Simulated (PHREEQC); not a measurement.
Synthetic water in mmol/kgw, 25 °C, pH 2.05, pe 10.4:

```tsv
constituent	mmol/kgw
Na	11.8
K	5.94
Ca	9.9
Mg	3.09
Cl	7.26
S(6)	28.2
B	0.206
Cd	0.0215
Al	0.00471
```

Na is adjusted to close the charge balance.
Valence states are taken as typed.

All values are PHREEQC results (ion-association model, phreeqc.dat), not measurements.

**Question.** Give the saturation index SI = log(IAP/K) of Gypsum (CaSO4:2H2O), Sylvite (KCl), Halite (NaCl), before anything precipitates. Which could form?

**Answer.** Gypsum -0.16; Sylvite -5.49; Halite -5.78. All of them are undersaturated. (pH 2.05.)

A positive SI says that a solid can form, not how fast.
